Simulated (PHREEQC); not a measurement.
Na2CO3 is added in steps, without added water, to 1 kg of water holding 9 mmol/kgw H2SO4 and 0.43 mmol/kgw CuSO4, at 25 °C. O2 is buffered at 0.21 atm. No CO2 enters from the air. The run lets Tenorite, Malachite, Brochantite, Antlerite, Mirabilite, Chalcanthite, Nahcolite, Natron precipitate or redissolve, and no other solid.

Base run: PHREEQC, ion-association model, wateq4f.dat. Each further column changes one thing. The table gives pH.

```json
[
 {"Na2CO3 added (mol)": "0", "base": "1.91", "temperature from 25 to 20 °C": "1.90", "diluted 100-fold with water": "3.76", "CuSO4 replaced by Cu(BF4)2 at the same molality": "1.92", "no solid may form": "1.91"},
 {"Na2CO3 added (mol)": "0.001563", "base": "2.00", "temperature from 25 to 20 °C": "1.99", "diluted 100-fold with water": "10.51", "CuSO4 replaced by Cu(BF4)2 at the same molality": "2.01", "no solid may form": "2.00"},
 {"Na2CO3 added (mol)": "0.004687", "base": "2.26", "temperature from 25 to 20 °C": "2.25", "diluted 100-fold with water": "10.78", "CuSO4 replaced by Cu(BF4)2 at the same molality": "2.27", "no solid may form": "2.26"},
 {"Na2CO3 added (mol)": "0.00625", "base": "2.46", "temperature from 25 to 20 °C": "2.45", "diluted 100-fold with water": "10.84", "CuSO4 replaced by Cu(BF4)2 at the same molality": "2.47", "no solid may form": "2.46"},
 {"Na2CO3 added (mol)": "0.009375", "base": "5.19", "temperature from 25 to 20 °C": "5.22", "diluted 100-fold with water": "10.92", "CuSO4 replaced by Cu(BF4)2 at the same molality": "3.44", "no solid may form": "5.19"},
 {"Na2CO3 added (mol)": "0.01094", "base": "5.89", "temperature from 25 to 20 °C": "5.92", "diluted 100-fold with water": "10.95", "CuSO4 replaced by Cu(BF4)2 at the same molality": "5.35", "no solid may form": "5.98"},
 {"Na2CO3 added (mol)": "0.01406", "base": "6.58", "temperature from 25 to 20 °C": "6.61", "diluted 100-fold with water": "10.99", "CuSO4 replaced by Cu(BF4)2 at the same molality": "6.24", "no solid may form": "6.63"},
 {"Na2CO3 added (mol)": "0.01562", "base": "6.88", "temperature from 25 to 20 °C": "6.91", "diluted 100-fold with water": "11.01", "CuSO4 replaced by Cu(BF4)2 at the same molality": "6.51", "no solid may form": "6.93"},
 {"Na2CO3 added (mol)": "0.01875", "base": "8.21", "temperature from 25 to 20 °C": "8.26", "diluted 100-fold with water": "11.04", "CuSO4 replaced by Cu(BF4)2 at the same molality": "7.07", "no solid may form": "8.20"},
 {"Na2CO3 added (mol)": "0.02031", "base": "8.86", "temperature from 25 to 20 °C": "8.94", "diluted 100-fold with water": "11.05", "CuSO4 replaced by Cu(BF4)2 at the same molality": "7.54", "no solid may form": "8.89"},
 {"Na2CO3 added (mol)": "0.02344", "base": "9.33", "temperature from 25 to 20 °C": "9.40", "diluted 100-fold with water": "11.07", "CuSO4 replaced by Cu(BF4)2 at the same molality": "8.85", "no solid may form": "9.33"},
 {"Na2CO3 added (mol)": "0.025", "base": "9.44", "temperature from 25 to 20 °C": "9.52", "diluted 100-fold with water": "11.08", "CuSO4 replaced by Cu(BF4)2 at the same molality": "9.09", "no solid may form": "9.45"}
]
```

The database's constant for dissolved Cu(OH)2 is higher than later reviews accept. Real BF4- forms and hydrolyses slowly; the run takes it at equilibrium. In at least one series the solution becomes supersaturated in solids that the run did not let form, among them Tenorite, Malachite, Brochantite, Antlerite. Solids allowed in the column 'CuSO4 replaced by Cu(BF4)2 at the same molality': Tenorite, Malachite, Brochantite, Antlerite, Mirabilite, Chalcanthite, Nahcolite, Natron, CuF2:2H2O.
